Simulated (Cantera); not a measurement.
# Formation from one mole of O₂

Source: NASA polynomial tables (part measured, part estimated), evaluated in Cantera. Values are per mole of reaction as written; species without (g) are pure solids or liquids, kept so even where they would boil at 1 bar.

1.2 Ti + O₂(g) → 0.4 Ti₃O₅

| T (K) | ΔH° (kJ) | ΔS° (J/K) | ΔG° (kJ) | log10 K | condensed phases |
|---|---|---|---|---|---|
| 300 | -983.7 | -190.3 | -926.6 | 161.33 | Ti(α), Ti₃O₅(s) |
| 1575 | -968.1 | -165.0 | -708.2 | 23.49 | Ti(β), Ti₃O₅(s) |
| 1600 | -967.6 | -164.7 | -704.1 | 22.98 | Ti(β), Ti₃O₅(s) |
| 1625 | -967.2 | -164.5 | -700.0 | 22.50 | Ti(β), Ti₃O₅(s) |
| 1650 | -966.8 | -164.2 | -695.8 | 22.03 | Ti(β), Ti₃O₅(s) |
| 1675 | -966.3 | -163.9 | -691.7 | 21.57 | Ti(β), Ti₃O₅(s) |

2 H₂(g) + O₂(g) → 2 H₂O(g)

```json
[
 {"T (K)": "300", "ΔH° (kJ)": "-483.7", "ΔS° (J/K)": "-89.0", "ΔG° (kJ)": "-457.0", "log10 K": "79.57"},
 {"T (K)": "1575", "ΔH° (kJ)": "-500.9", "ΔS° (J/K)": "-114.8", "ΔG° (kJ)": "-320.1", "log10 K": "10.62"},
 {"T (K)": "1600", "ΔH° (kJ)": "-501.0", "ΔS° (J/K)": "-114.9", "ΔG° (kJ)": "-317.2", "log10 K": "10.36"},
 {"T (K)": "1625", "ΔH° (kJ)": "-501.2", "ΔS° (J/K)": "-114.9", "ΔG° (kJ)": "-314.4", "log10 K": "10.10"},
 {"T (K)": "1650", "ΔH° (kJ)": "-501.3", "ΔS° (J/K)": "-115.0", "ΔG° (kJ)": "-311.5", "log10 K": "9.86"},
 {"T (K)": "1675", "ΔH° (kJ)": "-501.4", "ΔS° (J/K)": "-115.1", "ΔG° (kJ)": "-308.6", "log10 K": "9.62"}
]
```

Nb + O₂(g) → NbO₂

```json
[
 {"T (K)": "300", "ΔH° (kJ)": "-794.9", "ΔS° (J/K)": "-187.1", "ΔG° (kJ)": "-738.8", "log10 K": "128.64"},
 {"T (K)": "1575", "ΔH° (kJ)": "-769.2", "ΔS° (J/K)": "-158.8", "ΔG° (kJ)": "-519.2", "log10 K": "17.22"},
 {"T (K)": "1600", "ΔH° (kJ)": "-768.8", "ΔS° (J/K)": "-158.5", "ΔG° (kJ)": "-515.2", "log10 K": "16.82"},
 {"T (K)": "1625", "ΔH° (kJ)": "-768.4", "ΔS° (J/K)": "-158.3", "ΔG° (kJ)": "-511.2", "log10 K": "16.43"},
 {"T (K)": "1650", "ΔH° (kJ)": "-768.1", "ΔS° (J/K)": "-158.1", "ΔG° (kJ)": "-507.3", "log10 K": "16.06"},
 {"T (K)": "1675", "ΔH° (kJ)": "-767.7", "ΔS° (J/K)": "-157.8", "ΔG° (kJ)": "-503.3", "log10 K": "15.70"}
]
```

1.5 Fe + O₂(g) → 0.5 Fe₃O₄

| T (K) | ΔH° (kJ) | ΔS° (J/K) | ΔG° (kJ) | log10 K | condensed phases |
|---|---|---|---|---|---|
| 300 | -559.9 | -173.0 | -508.0 | 88.46 | Fe(α), Fe₃O₄(s) |
| 1575 | -545.2 | -149.8 | -309.2 | 10.25 | Fe(γ), Fe₃O₄(s) |
| 1600 | -545.0 | -149.7 | -305.5 | 9.97 | Fe(γ), Fe₃O₄(s) |
| 1625 | -544.8 | -149.6 | -301.7 | 9.70 | Fe(γ), Fe₃O₄(s) |
| 1650 | -544.6 | -149.5 | -298.0 | 9.43 | Fe(γ), Fe₃O₄(s) |
| 1675 | -545.8 | -150.2 | -294.2 | 9.18 | Fe(δ), Fe₃O₄(s) |
